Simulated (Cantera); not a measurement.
Feed: 1 mol Si, 11 mol HBr, equilibrated at 1.00 bar.

Equilibrium computed with Cantera from the NASA thermochemical tables; the gas is ideal and each condensed phase is pure. Candidate condensed phases: Br2, Si; 19 gas species. The tables' values for SiBr3 are old estimates; treat these amounts as uncertain. The numbers say what is thermodynamically allowed, not how fast it happens.

x: gas mole fraction; nothing condenses.

| T (K) | x HBr | x H2 | x SiBr4 | x SiBr2 | x SiBr3 | x Br | x SiHBr3 |
|---|---|---|---|---|---|---|---|
| 773 | 0.700 | 0.200 | 0.1000 | 5.82e-12 | 1.57e-8 | 2.86e-8 | (withheld) |
| 873 | 0.700 | 0.200 | 0.1000 | 8.78e-10 | 3.41e-7 | 4.23e-7 | (withheld) |
| 973 | 0.700 | 0.200 | 0.0999 | 4.62e-8 | 3.89e-6 | 3.63e-6 | (withheld) |
| 1073 | 0.700 | 0.200 | 0.0998 | 1.14e-6 | 2.79e-5 | 2.09e-5 | (withheld) |
| 1173 | 0.700 | 0.200 | 0.0994 | 1.60e-5 | 0.000142 | 9.01e-5 | (withheld) |
| 1273 | 0.701 | 0.199 | 0.0986 | 0.000145 | 0.000551 | 0.000309 | (withheld) |
| 1373 | 0.702 | 0.197 | 0.0961 | 0.000924 | 0.00171 | 0.000894 | (withheld) |
| 1473 | 0.706 | 0.192 | 0.0894 | 0.00419 | 0.00425 | 0.00227 | (withheld) |
| 1573 | 0.717 | 0.180 | 0.0751 | 0.0132 | 0.00814 | 0.00530 | (withheld) |
| 1673 | 0.730 | 0.162 | 0.0543 | 0.0285 | 0.0118 | 0.0115 | (withheld) |

Some entries are withheld; supply them.


- 773, x SiHBr3: 9.80e-6
- 873, x SiHBr3: 3.44e-5
- 973, x SiHBr3: 9.23e-5
- 1073, x SiHBr3: 0.000205
- 1173, x SiHBr3: 0.000395
- 1273, x SiHBr3: 0.000680
- 1373, x SiHBr3: 0.00105
- 1473, x SiHBr3: 0.00142
- 1573, x SiHBr3: 0.00158
- 1673, x SiHBr3: 0.00138
